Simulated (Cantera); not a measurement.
Charge: 1 mol Ti(OiPr)4, 4.8 mol O2, 45 mol N2, 32 mol H2, equilibrated at 1.00 bar.

Equilibrium computed with Cantera from the NASA thermochemical tables; the gas is ideal and each condensed phase is pure. Candidate condensed phases: C, C6H6, C7H8, C8H18, H2O, Ti, TiC, TiN, TiO, TiO2, Ti2O3, Ti3O5, Ti4O7; 139 gas species. The feed counts by its element totals alone. Mutual solubility and eutectic melting of coexisting phases are not modelled. TiN: taken at fixed stoichiometry. Condensed phases not in the tables: Magnéli phases beyond Ti4O7. Rates play no part.

x: gas mole fraction; n: condensed amount in mol.

```
T (K)   x H2   x N2   x CO     x CH4     x H2O     x CO2       x H  n C(graphite)  n TiO2(rutile)  n Ti4O7(s)  n TiN(s)  n Ti3O5(s)
-----  -----  -----  -----  --------  --------  --------  --------  -------------  --------------  ----------  --------  ----------
1073   0.432  0.446  0.106   0.00859   0.00595   0.00158   9.21e-9          0.292            1.00           0         0           0
1148   0.440  0.442  0.111   0.00461   0.00234  0.000497   4.75e-8          0.218            1.00           0         0           0
1223   0.444  0.440  0.112   0.00262  0.001000  0.000173   2.00e-7          0.247            1.00           0         0           0
1298   0.445  0.438  0.115   0.00157  0.000474   6.99e-5   7.14e-7         0.0349               0       0.250         0           0
1373   0.446  0.437  0.116  0.000478  0.000507   6.41e-5   2.22e-6              0               0           0    0.0405       0.320
1448   0.446  0.437  0.116  0.000148  0.000590   6.49e-5   6.16e-6              0               0           0    0.0668       0.311
1523   0.446  0.437  0.116         …         …   6.56e-5         …              0               0           0         …       0.307
1598   0.446  0.437  0.116   1.98e-5  0.000760   6.62e-5   3.55e-5              0               0           0    0.0864       0.305
1673   0.446  0.437  0.116         …         …   6.67e-5         …              0               0           0    0.0927       0.302
1748   0.446  0.437  0.116   3.80e-6  0.000929   6.72e-5  0.000153              0               0           0    0.0985       0.300
```

### Question
Complete the blanks.

### Answer

- 1673, x CH4: 8.34e-6
- 1673, x H2O: 0.000845
- 1673, x H: 7.60e-5
- 1523, x CH4: 5.14e-5
- 1523, x H2O: 0.000675
- 1523, x H: 1.54e-5
- 1523, n TiN(s): 0.0787
